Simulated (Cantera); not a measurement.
A perfectly stirred reactor is fed with C2H4 : O2 : N2 : H2 = 1 : 3.95 : 11.8 : 0.38 (molar parts), at 5250 Torr; it is adiabatic with a 548 K inlet, and is followed from long to short residence time, starting on the burning branch (τ in s: 0.021, 0.012, 0.0074, 0.0044, 0.0026, 0.0016, 0.00092, 0.00055, 0.00033, 0.00019, 0.00012, 6.9e-05, 4.1e-05).

Model: GRI-Mech 3.0 (53 species, 325 reactions), integrated in Cantera. GRI-Mech 3.0 was tuned for natural gas; its chemistry of ethylene as a main component is partial and can be far from experiment.

One state of this run: T (K) = 2547; x C2H4 = 1.88e-6; x O2 = 0.0446; x CH4 = 5.97e-8; x CH2 = 1.18e-7; x H2O = 0.133; x H2 = 0.00191. x: mole fraction; the columns are a selection and need not sum to one.

Problem. Which value of τ (s) does it belong to?
A) 0.0044
B) 0.00092
C) 6.9e-5
D) 0.021

Solution. A, 0.0044
